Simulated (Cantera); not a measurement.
Cantera run:

```python
import numpy as np
import cantera as ct

gas_names = """
    C CCL CCLF3 CCL2 CCL2F2 CCL3 CCL3F CCL4 CF CF2 CF3 CF4 CH CHCL CHCLF2 CHCL2F CHCL3 CHF3 CH2 CH2CLF
    CH2CL2 CH2F2 CH3 CH3CL CH3F CH4 C2 C2CL2 C2CL4 C2CL6 C2F2 C2F4 C2H C2HCL C2HF C2H2,acetylene
    C2H2,vinylidene C2H3,vinyl C2H4 C2H5 C2H6 C3 C3H3,propargyl C3H4,allene C3H4,propyne C3H4,cyclo-
    C3H5,allyl C3H6,propylene C3H6,cyclo- C3H7,n-propyl C3H7,i-propyl C3H8 C4 C4H2 C4H4,1,3-cyclo-
    C4H6,butadiene C4H6,2-butyne C4H6,cyclo- C4H8,1-butene C4H8,cis2-buten C4H8,tr2-butene
    C4H8,isobutene C4H8,cyclo- C4H9,n-butyl C4H9,i-butyl C4H9,s-butyl C4H9,t-butyl C4H10,isobutane
    C4H10,n-butane C5 C5H6,1,3cyclo- C5H8,cyclo- C5H10,1-pentene C5H10,cyclo- C5H11,pentyl
    C5H11,t-pentyl C5H12,n-pentane C5H12,i-pentane CH3C(CH3)2CH3 C6H2 C6H5,phenyl C6H6 C6H10,cyclo-
    C6H12,1-hexene C6H12,cyclo- C6H13,n-hexyl C7H7,benzyl C7H8 C7H14,1-heptene C7H15,n-heptyl
    C7H16,n-heptane C8H8,styrene C8H10,ethylbenz C8H16,1-octene C8H17,n-octyl C8H18,isooctane
    C8H18,n-octane C9H19,n-nonyl C10H8,naphthale C10H21,n-decyl C12H9,o-bipheny C12H10,bipheny CL CLF
    CLF3 CL2 F F2 H HCL HF H2 H2F2 H3F3 H4F4 H5F5 H6F6 H7F7
""".split()
cond_names = """
    C(gr) C6H6(L) C7H8(L) C8H18(L),n-octa
""".split()


def load(file, names, dense=False):
    # The tables refer to 1 bar. Condensed volumes are neglected.
    table = {s.name: s for s in ct.Species.list_from_file(file)}
    out = []
    for n in names:
        d = dict(table[n].input_data)
        d["thermo"] = dict(d["thermo"], **{"reference-pressure": 1e5})
        if dense:
            d["equation-of-state"] = {"model": "constant-volume", "density": "1e6 g/cm^3"}
        out.append(ct.Species.from_dict(d))
    return out


gas = ct.Solution(thermo="ideal-gas", species=load("nasa_gas.yaml", gas_names))
cond = {s.name: ct.Solution(thermo="fixed-stoichiometry", species=[s], name=s.name)
        for s in load("nasa_condensed.yaml", cond_names, dense=True)}
atoms = {
    'CF4': {'C': 1, 'F': 4},
    'HCl': {'H': 1, 'CL': 1},
}
top_T = {'C(gr)': 4500}  # K; cautious upper limits of use, not melting points


def equilibrate(T, P, feed):
    n = {}
    for name, mol in feed.items():
        for a, k in atoms[name].items():
            n[a] = n.get(a, 0.0) + k * mol
    gas.TPX = T, P, n
    mass = sum(n.values()) * gas.mean_molecular_weight
    gas.equilibrate("TP")
    valid = [c for c in cond.values() if c.min_temp <= T <= top_T.get(c.name, c.max_temp)]
    mix = ct.Mixture([(gas, mass / gas.mean_molecular_weight)] + [(c, 0.0) for c in valid])
    mix.T, mix.P = T, P
    mix.equilibrate("TP", solver="vcs", rtol=1e-11, max_steps=5000)
    return mix


results = []
feed = {'CF4': 1, 'HCl': 0.044}  # mol
T = 3500  # K
P = 13000  # Pa
mix = equilibrate(T, P, feed)
results.append((T, P, feed, dict(zip(mix.species_names, mix.species_moles))))
print(gas.report(threshold=0.001))
for i in range(1, mix.n_phases):
    print(f"{mix.phase(i).name:16s} {mix.phase_moles(i):12.5e} mol")
```

Result:

```
       temperature   3500 K
          pressure   13000 Pa
           density   0.009746 kg/m^3
  mean mol. weight   21.817 kg/kmol
   phase of matter   gas

                          1 kg             1 kmol
                     ---------------   ---------------
          enthalpy        9.1704e+06        2.0007e+08  J
   internal energy        7.8365e+06        1.7097e+08  J
           entropy             11669        2.5457e+05  J/K
    Gibbs function        -3.167e+07       -6.9092e+08  J
 heat capacity c_p            1159.6             25300  J/K
 heat capacity c_v            778.54             16985  J/K

                      mass frac. Y      mole frac. X     chem. pot. / RT
                     ---------------   ---------------   ---------------
                 C         0.0061671          0.011202           -4.8004
                CF           0.15435           0.10859           -27.471
               CF2           0.06697          0.029216           -50.141
                C2         0.0066657         0.0060537           -9.6008
                C3          0.043757          0.026493           -14.401
                CL          0.017391          0.010703           -26.411
                 F           0.69348           0.79635            -22.67
                HF         0.0093867          0.010236           -42.561
     [ +110 minor]         0.0018301         0.0011506

C(gr)             0.00000e+00 mol
```

Cantera equilibrium calculation (NASA polynomials, part measured and part estimated; ideal gas, pure solids and liquids).
